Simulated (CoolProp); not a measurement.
CF3OCH3 (HFE-143m) at 337.71 K and 4.66 MPa is throttled through a valve to 2.68 MPa with no heat exchange. Each further row changes one setting.

Model: reference Helmholtz-energy equation of state, Akasaka 2012, in CoolProp.

| case | temperature change (K) | final phase | final density (kg/m³) |
|---|---|---|---|
| as stated | ? | liquid | ? |
| outlet pressure 0.804 MPa | -27.6 | ? | ? |
| outlet pressure 3.48 MPa | ? | liquid | ? |

**Question.** Fill in the missing entries.

**Answer.** 
- as stated, temperature change (K): -0.7
- as stated, final density (kg/m³): 956
- outlet pressure 0.804 MPa, final phase: two-phase, vapour fraction 0.252
- outlet pressure 0.804 MPa, final density (kg/m³): 138
- outlet pressure 3.48 MPa, temperature change (K): -0.4
- outlet pressure 3.48 MPa, final density (kg/m³): 964
